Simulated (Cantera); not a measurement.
Input (Python, Cantera) and output of one run.

```python
import numpy as np
import cantera as ct

gas_names = """
    C CCL CCL2 CCL3 CCL4 CH CHCL CHCL3 CH2 CH2CL2 CH3 CH3CL CH4 C2 C2CL2 C2CL4 C2CL6 C2H C2HCL
    C2H2,acetylene C2H2,vinylidene C2H3,vinyl C2H4 C2H5 C2H6 C3 C3H3,propargyl C3H4,allene C3H4,propyne
    C3H4,cyclo- C3H5,allyl C3H6,propylene C3H6,cyclo- C3H7,n-propyl C3H7,i-propyl C3H8 C4 C4H2
    C4H4,1,3-cyclo- C4H6,butadiene C4H6,2-butyne C4H6,cyclo- C4H8,1-butene C4H8,cis2-buten
    C4H8,tr2-butene C4H8,isobutene C4H8,cyclo- C4H9,n-butyl C4H9,i-butyl C4H9,s-butyl C4H9,t-butyl
    C4H10,isobutane C4H10,n-butane C5 C5H6,1,3cyclo- C5H8,cyclo- C5H10,1-pentene C5H10,cyclo-
    C5H11,pentyl C5H11,t-pentyl C5H12,n-pentane C5H12,i-pentane CH3C(CH3)2CH3 C6H2 C6H5,phenyl C6H6
    C6H10,cyclo- C6H12,1-hexene C6H12,cyclo- C6H13,n-hexyl C7H7,benzyl C7H8 C7H14,1-heptene
    C7H15,n-heptyl C7H16,n-heptane C8H8,styrene C8H10,ethylbenz C8H16,1-octene C8H17,n-octyl
    C8H18,isooctane C8H18,n-octane C9H19,n-nonyl C10H8,naphthale C10H21,n-decyl C12H9,o-bipheny
    C12H10,bipheny CL CL2 H HCL H2 Si SiC SiC2 SiC4H12 SiCL SiCL2 SiCL3 SiCL4 SiH SiHCL3 SiH2 SiH2CL2
    SiH3 SiH3CL SiH4 Si2 Si2C Si3
""".split()
cond_names = """
    C(gr) C6H6(L) C7H8(L) C8H18(L),n-octa Si(cr) Si(L) SiC(b)
""".split()


def load(file, names, dense=False):
    # The tables refer to 1 bar. Condensed volumes are neglected.
    table = {s.name: s for s in ct.Species.list_from_file(file)}
    out = []
    for n in names:
        d = dict(table[n].input_data)
        d["thermo"] = dict(d["thermo"], **{"reference-pressure": 1e5})
        if dense:
            d["equation-of-state"] = {"model": "constant-volume", "density": "1e6 g/cm^3"}
        out.append(ct.Species.from_dict(d))
    return out


gas = ct.Solution(thermo="ideal-gas", species=load("nasa_gas.yaml", gas_names))
cond = {s.name: ct.Solution(thermo="fixed-stoichiometry", species=[s], name=s.name)
        for s in load("nasa_condensed.yaml", cond_names, dense=True)}
atoms = {
    'Si(CH3)4': {'Si': 1, 'C': 4, 'H': 12},
    'HCl': {'H': 1, 'CL': 1},
    'H2': {'H': 2},
}
top_T = {'C(gr)': 4500, 'SiC(b)': 3050}  # K; cautious upper limits of use, not melting points


def equilibrate(T, P, feed):
    n = {}
    for name, mol in feed.items():
        for a, k in atoms[name].items():
            n[a] = n.get(a, 0.0) + k * mol
    gas.TPX = T, P, n
    mass = sum(n.values()) * gas.mean_molecular_weight
    gas.equilibrate("TP")
    valid = [c for c in cond.values() if c.min_temp <= T <= top_T.get(c.name, c.max_temp)]
    mix = ct.Mixture([(gas, mass / gas.mean_molecular_weight)] + [(c, 0.0) for c in valid])
    mix.T, mix.P = T, P
    mix.equilibrate("TP", solver="vcs", rtol=1e-11, max_steps=5000)
    return mix


results = []
feed = {'Si(CH3)4': 1, 'HCl': 0.44, 'H2': 530}  # mol
T = 1575  # K
P = 27000  # Pa
mix = equilibrate(T, P, feed)
results.append((T, P, feed, dict(zip(mix.species_names, mix.species_moles))))
x = sorted(zip(gas.X, gas.species_names), reverse=True)
print(f"T = {T:g} K  P = {P:g} Pa  gas = {mix.phase_moles(0):.4g} mol")
print("   x: " + "  ".join(f"{s} {v:.3e}" for v, s in x if v > 0.001))
print("   condensed (mol): " + ("  ".join(f"{mix.phase(i).name} {mix.phase_moles(i):.4g}"
      for i in range(1, mix.n_phases) if mix.phase_moles(i) > 1e-12) or "none"))
```

It prints:

```
T = 1575 K  P = 27000 Pa  gas = 536.2 mol
   x: H2 9.986e-01
   condensed (mol): C(gr) 2.714  SiC(b) 1
```

Equilibrium computed with Cantera from the NASA thermochemical tables; the gas is ideal and each condensed phase is pure.
